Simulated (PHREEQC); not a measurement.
Polishing slurry liquid: an equilibrium model

Dissolve 0.0024 mol/kgw H2SO4, 0.0059 mol/kgw Fe(NO3)3 and 0.017 mol/kgw CO2 at 20 °C. Closed to the air; pH follows from the charge balance.

All values are PHREEQC results (ion-association model, wateq4f.dat), not measurements.

**Question.** Give the saturation index SI = log(IAP/K) of Fe(OH)3(a) (Fe(OH)3), Goethite (FeOOH), Hematite (Fe2O3), before anything precipitates. Which could form?

**Answer.** Fe(OH)3(a) -1.25; Goethite +4.47; Hematite +10.92. Supersaturated: Goethite, Hematite. (pH 2.26.)
